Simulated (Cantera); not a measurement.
Standard-state values (1 bar) from the NASA 1993 polynomials, evaluated with Cantera. Values are per mole of reaction as written; species without (g) are pure solids or liquids, kept so even where they would boil at 1 bar. The tables' values for BOCl are old estimates.

3 B₂O₂(g) + O₃(g) ⇌ 3 B₂O₃

```csv
T (K),ΔH° (kJ),ΔS° (J/K),ΔG° (kJ),log10 K
1273,-2453.5,-635.0,-1645.1,67.50
1323,(withheld),(withheld),(withheld),(withheld)
1373,-2444.5,-628.2,-1582.0,60.18
1423,-2440.2,-625.1,-1550.6,56.92
1473,-2435.9,-622.2,-1519.5,53.88
1523,(withheld),(withheld),(withheld),(withheld)
1573,-2427.6,-616.7,-1457.5,48.40
```

Q: Some entries are withheld; supply them.

A: 
- 1323, ΔH° (kJ): -2449.0
- 1323, ΔS° (J/K): -631.5
- 1323, ΔG° (kJ): -1613.5
- 1323, log10 K: 63.70
- 1523, ΔH° (kJ): -2431.7
- 1523, ΔS° (J/K): -619.4
- 1523, ΔG° (kJ): -1488.4
- 1523, log10 K: 51.05
